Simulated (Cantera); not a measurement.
A perfectly stirred reactor is fed with C₂H₄ : O₂ : N₂ = 1 : 6.12 : 23 (molar parts), at 87000 Pa; it is adiabatic with a 525 K inlet, and is followed from long to short residence time, starting on the burning branch (τ in s: 0.024, 0.012, 0.0056, 0.0027, 0.0013, 0.00062, 0.0003, 0.00014, 7e-05, 3.4e-05, 1.6e-05, 7.8e-06, 3.8e-06).

Computed with Cantera and GRI-Mech 3.0 (53 species, 325 reactions). GRI-Mech 3.0 was tuned for natural gas; its chemistry of ethylene as a main component is partial and can be far from experiment.

**Question.** What does this change do: pressure from 87000 Pa to 500000 Pa?

**Answer.** 
| quantity | before | after |
|---|---|---|
| blow-out, bracketed by the residence times tried | burning at 0.140 ms, out at 70.0 µs | burning at 0.140 ms, out at 70.0 µs |
| x(C₂H₄) at τ = 24.0 ms | 1.13e-5 | 9.22e-6 |
| x(O₂) at τ = 24.0 ms | 0.103 | 0.104 |
| x(C₂H₂) at τ = 24.0 ms | 1.85e-6 | 3.10e-6 |
| x(CH₄) at τ = 24.0 ms | 1.03e-7 | 1.18e-7 |
| x(HO₂) at τ = 24.0 ms | 3.86e-6 | 2.77e-6 |
| x(C₂H₄) at τ = 0.300 ms | 0.000221 | 0.000141 |
| x(O₂) at τ = 0.300 ms | 0.110 | 0.107 |
| x(C₂H₂) at τ = 0.300 ms | 1.05e-5 | 1.17e-5 |
| x(CH₄) at τ = 0.300 ms | 6.75e-6 | 2.94e-6 |
| x(HO₂) at τ = 0.300 ms | 4.20e-5 | 4.54e-5 |
